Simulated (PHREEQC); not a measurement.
Part of a PHREEQC output (ion-association model, phreeqc.dat) (species under 1e-09 mol/kgw left out):

```
Initial solution 1.

-----------------------------Solution composition------------------------------

	Elements           Molality       Moles

	B                 1.400e-04   1.400e-04
	Cl                3.800e-02   3.800e-02
	F                 1.880e-01   1.880e-01
	N(-3)             7.300e-02   7.300e-02
	Si                2.100e-02   2.100e-02

----------------------------Description of solution----------------------------

                                       pH  =   1.957      Charge balance
                                       pe  =   4.000
    Specific Conductance (µS/cm,  15°C)  = 8653
                        Density (g/cm³)  =   1.00244
                               Volume (L)  =   1.00444
                        Activity of water  =   0.996
                 Ionic strength (mol/kgw)  =   1.074e-01
                       Mass of water (kg)  =   1.000e+00
                 Total alkalinity (eq/kg)  =  -1.530e-01
                       Temperature (°C)  =  15.00
                  Electrical balance (eq)  =  -8.197e-13
 Percent error, 100*(Cat-|An|)/(Cat+|An|)  =  -0.00
                               Iterations  =  13
                                  Total H  = 1.113730e+02
                                  Total O  = 5.550622e+01

----------------------------Distribution of species----------------------------

                                               Log       Log       Log    mole V
   Species          Molality    Activity  Molality  Activity     Gamma  cm³/mol

   H+              1.340e-02   1.105e-02    -1.873    -1.957    -0.084      0.00
   H2O             5.551e+01   9.965e-01     1.744    -0.002     0.000     18.03
B             1.400e-04
   BF4-            1.392e-04   1.087e-04    -3.856    -3.964    -0.108     (0)
   BF3OH-          7.607e-07   5.936e-07    -6.119    -6.226    -0.108     (0)
   BF2(OH)2-       1.295e-08   1.011e-08    -7.888    -7.995    -0.108     (0)
   H3BO3           1.435e-09   1.471e-09    -8.843    -8.832     0.011     38.36
Cl            3.800e-02
   Cl-             3.800e-02   2.906e-02    -1.420    -1.537    -0.117     17.93
F             1.880e-01
   HF              5.418e-02   5.554e-02    -1.266    -1.255     0.011     11.97
   SiF6-2          2.100e-02   7.834e-03    -1.678    -2.106    -0.428     42.79
   F-              5.263e-03   3.997e-03    -2.279    -2.398    -0.120     -1.25
   HF2-            9.971e-04   7.781e-04    -3.001    -3.109    -0.108     21.74
   BF4-            1.392e-04   1.087e-04    -3.856    -3.964    -0.108     (0)
   BF3OH-          7.607e-07   5.936e-07    -6.119    -6.226    -0.108     (0)
   BF2(OH)2-       1.295e-08   1.011e-08    -7.888    -7.995    -0.108     (0)
N(-3)         7.300e-02
   NH4+            7.300e-02   5.416e-02    -1.137    -1.266    -0.130     17.78
   NH3             1.311e-09   1.343e-09    -8.883    -8.872     0.011     23.89
Si            2.100e-02
   SiF6-2          2.100e-02   7.834e-03    -1.678    -2.106    -0.428     42.79

------------------------------Saturation indices-------------------------------

  Phase               SI** log IAP   log K(288 K,   1 atm)

  Chalcedony       -6.82    -10.49   -3.67  SiO2
  H2(g)           -11.95    -15.02   -3.07  H2
  H2O(g)           -1.77     -0.00    1.77  H2O
  NH3(g)          -10.88     -8.87    2.01  NH3
  O2(g)           -62.87    -65.69   -2.81  O2
  Quartz           -6.35    -10.49   -4.13  SiO2
  SiO2(a)          -7.69    -10.49   -2.80  SiO2

**For a gas, SI = log10(fugacity). Fugacity = pressure * phi / 1 atm.
  For ideal gases, phi = 1.
```

Q: What share of the F does its main species hold, and what mean charge does dissolved F carry?

A: SiF6-2 holds 67 % of the F; over all its species the charge per F is -0.26.

No solid was allowed to form. Species that the database lacks are ignored. SiF6-2 is the database's only silicon fluoride. Real BF4- forms and hydrolyses slowly; the run takes it at equilibrium. Rows of some solids may be left out of the saturation table. The pe isn't typed and stays at its default of 4, so the indices of metals, sulfur and redox gases mean little. The printed conductance leaves out ions that have no diffusion coefficient in the database. Solids whose constants lack an enthalpy keep their 25 °C log K in the table.
